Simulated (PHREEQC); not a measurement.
Part of a PHREEQC output (ion-association model, phreeqc.dat) (species under 1e-09 mol/kgw left out):

```
Initial solution 1.

-----------------------------Solution composition------------------------------

	Elements           Molality       Moles

	N(5)              6.000e-05   6.000e-05
	P                 2.300e-03   2.300e-03

----------------------------Description of solution----------------------------

                                       pH  =   2.740      Charge balance
                                       pe  =   4.000
    Specific Conductance (µS/cm,  25°C)  = 704
                        Density (g/cm³)  =   0.99939
                               Volume (L)  =   1.00084
                        Activity of water  =   1.000
                 Ionic strength (mol/kgw)  =   1.903e-03
                       Mass of water (kg)  =   1.000e+00
                 Total alkalinity (eq/kg)  =  -2.360e-03
                       Temperature (°C)  =  25.00
                           Pressure (atm)  = 50.00
                  Electrical balance (eq)  =  -6.066e-16
 Percent error, 100*(Cat-|An|)/(Cat+|An|)  =  -0.00
                               Iterations  =   8
                                  Total H  = 1.110194e+02
                                  Total O  = 5.551560e+01

----------------------------Distribution of species----------------------------

                                               Log       Log       Log    mole V
   Species          Molality    Activity  Molality  Activity     Gamma  cm³/mol

   H+              1.903e-03   1.819e-03    -2.721    -2.740    -0.020      0.00
   H2O             5.551e+01   9.999e-01     1.744    -0.000     0.000     18.03
N(5)          6.000e-05
   NO3-            6.000e-05   5.713e-05    -4.222    -4.243    -0.021     29.44
P             2.300e-03
   H2PO4-          1.843e-03   1.757e-03    -2.735    -2.755    -0.021     33.15
   H3PO4           4.573e-04   4.575e-04    -3.340    -3.340     0.000     47.18
   HPO4-2          7.652e-08   6.323e-08    -7.116    -7.199    -0.083      6.94

------------------------------Saturation indices-------------------------------

  Phase               SI** log IAP   log K(298 K,  50 atm)

  H2(g)           -13.53    -16.66   -3.13  H2
  H2O(g)           -1.49     -0.00    1.49  H2O
  O2(g)           -56.20    -59.11   -2.92  O2

**For a gas, SI = log10(fugacity). Fugacity = pressure * phi / 1 atm.
  For ideal gases, phi = 1.
```

Q: What share of the P does its main species hold, and what mean charge does dissolved P carry?

A: H2PO4- holds 80 % of the P; over all its species the charge per P is -0.80.

No solid was allowed to form. Species that the database lacks are ignored. Under pressure, the constants of complexes without a molar volume in the database are unreliable. Rows of some solids may be left out of the saturation table. The pe isn't typed and stays at its default of 4, so the indices of metals, sulfur and redox gases mean little. Solids without a molar volume get a wrong pressure term in the table.
